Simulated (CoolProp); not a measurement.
Saturation properties of CF3OCH3 (HFE-143m) (Tc = 377.9 K, pc = 3.645 MPa, ω = 0.289).

Computed with CoolProp (reference Helmholtz-energy equation of state, Akasaka 2012).

```json
[
 {"T (K)": "269.2", "p (MPa)": "0.2225", "enthalpy of vaporisation (kJ/kg)": "200.8", "vapour Z": "0.9164"},
 {"T (K)": "275.5", "p (MPa)": "0.2788", "enthalpy of vaporisation (kJ/kg)": "196.2", "vapour Z": "0.9031"},
 {"T (K)": "281.9", "p (MPa)": "0.3464", "enthalpy of vaporisation (kJ/kg)": "___", "vapour Z": "0.8883"},
 {"T (K)": "288.2", "p (MPa)": "0.4246", "enthalpy of vaporisation (kJ/kg)": "186.3", "vapour Z": "0.8724"},
 {"T (K)": "294.6", "p (MPa)": "0.5170", "enthalpy of vaporisation (kJ/kg)": "181.0", "vapour Z": "0.8548"},
 {"T (K)": "301", "p (MPa)": "0.6237", "enthalpy of vaporisation (kJ/kg)": "175.4", "vapour Z": "0.8358"},
 {"T (K)": "307.3", "p (MPa)": "___", "enthalpy of vaporisation (kJ/kg)": "169.5", "vapour Z": "0.8155"},
 {"T (K)": "313.7", "p (MPa)": "___", "enthalpy of vaporisation (kJ/kg)": "163.3", "vapour Z": "0.7932"}
]
```

Fill in the missing entries.


- 281.9, enthalpy of vaporisation (kJ/kg): 191.3
- 307.3, p (MPa): 0.7441
- 313.7, p (MPa): 0.8835

It boils at 249.6 K under 1 atm.
